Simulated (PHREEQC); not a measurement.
Make-up at 10 °C: 0.031 mol/kgw NaHCO3, 5.4e-05 mol/kgw Na2CO3 and 0.00095 mol/kgw LiCl. Closed to the air; pH follows from the charge balance.

The numbers come from PHREEQC with the ion-association model, wateq4f.dat.

Question: Give the saturation index SI = log(IAP/K) of Natron (Na2CO3:10H2O), Nahcolite (NaHCO3), before anything precipitates. Which could form?

Answer: Natron -4.98; Nahcolite -2.48. All of them are undersaturated. (pH 8.34.)

Constants without temperature data keep their 25 °C values here.
